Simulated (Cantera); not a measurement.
Input (Python, Cantera):

```python
import numpy as np
import cantera as ct

gas = ct.Solution("gri30.yaml")
gas.TPX = 1248, 240000, {'C2H6': 0.0031, 'O2': 0.002, 'N2': 1}
reactor = ct.IdealGasConstPressureReactor(gas, energy="off", clone=False)
net = ct.ReactorNet([reactor])
net.rtol, net.atol = 1e-08, 1e-18
show = ['C2H6', 'O2', 'CO2', 'H', 'HO2']
times = np.geomspace(0.0006, 9, 14)

steps = ct.SolutionArray(gas, extra=["t"])
rows = []
print(f"{'t/s':>10s}{'T/K':>9s}{'P/Pa':>11s}" + "".join(f"{s:>11s}" for s in show))
for t in times:
    while net.time < t:
        t_next = net.step()
        steps.append(gas.state, t=t_next)
    rows.append([np.interp(t, steps.t, y) for y in (steps.T, steps.P, *steps(*show).X.T)])
    print(f"{t:10.3e}{rows[-1][0]:9.1f}{rows[-1][1]:11.4g}" + "".join(f"{x:11.3e}" for x in rows[-1][2:]))
rate = np.gradient(steps.T, steps.t)
print("integrator steps:", len(steps.t))
if steps.T.max() > steps.T[0] + 200:
    print(f"time of steepest temperature rise: {steps.t[rate.argmax()]:.4e} s")
gas.TPX = 1248, 240000, {'C2H6': 0.0031, 'O2': 0.002, 'N2': 1}
gas.equilibrate("TP")
print(f"equilibrium (TP): T = {gas.T:.1f} K  " + "  ".join(f"{s} {gas[s].X[0]:.3e}" for s in show))
```

It prints:

```
       t/s      T/K       P/Pa       C2H6         O2        CO2          H        HO2
 6.000e-04   1248.0    2.4e+05  2.928e-03  1.978e-03  4.697e-08  1.562e-06  2.048e-06
 1.257e-03   1248.0    2.4e+05  2.539e-03  1.943e-03  2.637e-07  2.045e-06  2.180e-06
 2.634e-03   1248.0    2.4e+05  1.724e-03  1.835e-03  1.135e-06  2.807e-06  2.117e-06
 5.519e-03   1248.0    2.4e+05  5.329e-04  1.452e-03  7.678e-06  4.303e-06  1.522e-06
 1.156e-02   1248.0    2.4e+05  6.860e-05  7.842e-04  3.171e-05  3.240e-06  6.000e-07
 2.423e-02   1248.0    2.4e+05  2.148e-05  4.030e-04  5.125e-05  1.647e-06  2.337e-07
 5.077e-02   1248.0    2.4e+05  1.054e-05  2.174e-04  6.264e-05  8.690e-07  1.010e-07
 1.064e-01   1248.0    2.4e+05  5.521e-06  1.186e-04  7.011e-05  4.777e-07  4.379e-08
 2.229e-01   1248.0    2.4e+05  2.878e-06  6.322e-05  7.568e-05  2.685e-07  1.783e-08
 4.670e-01   1248.0    2.4e+05  1.454e-06  3.203e-05  8.019e-05  1.517e-07  6.493e-09
 9.784e-01   1248.0    2.4e+05  7.001e-07  1.501e-05  8.405e-05  8.560e-08  2.051e-09
 2.050e+00   1248.0    2.4e+05  3.271e-07  6.298e-06  8.757e-05  4.907e-08  5.570e-10
 4.295e+00   1248.0    2.4e+05  1.671e-07  2.173e-06  9.120e-05  3.079e-08  1.299e-10
 9.000e+00   1248.0    2.4e+05  1.125e-07  4.690e-07  9.588e-05  2.352e-08  2.220e-11
integrator steps: 1756
equilibrium (TP): T = 1248.0 K  C2H6 4.688e-09  O2 6.990e-28  CO2 3.108e-09  H 2.681e-08  HO2 1.196e-31
```

Detailed kinetics in Cantera: GRI-Mech 3.0 (53 species, 325 reactions). GRI-Mech 3.0 stops at C3 and has no aromatics, soot or wall deposition, so with more carbon than oxygen in the feed, carbon stays in small species such as C2H2 where larger ones or solid carbon would form.
